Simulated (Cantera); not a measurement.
Source: NASA polynomial tables (part measured, part estimated), evaluated in Cantera. Values are per mole of reaction as written; species without (g) are pure solids or liquids, kept so even where they would boil at 1 bar.

Task: Between 300 and 1248 K, where is each reaction favourable under standard conditions?
- CrN + 3 O(g) → N(g) + CrO3(g)
- 6 CrN + NO2(g) → 2 N2O(g) + 3 Cr2N

Result: 
- CrN + 3 O(g) → N(g) + CrO3(g): ΔG° is -420 kJ at 300 K and -303 kJ at 1248 K; it stays negative (K > 1). ΔH° is -470 kJ and ΔS° -133 J/K at 1248 K.
- 6 CrN + NO2(g) → 2 N2O(g) + 3 Cr2N: ΔG° is 405 kJ at 300 K and 262 kJ at 1248 K; it stays positive (K < 1). ΔH° is 452 kJ and ΔS° 152 J/K at 1248 K.
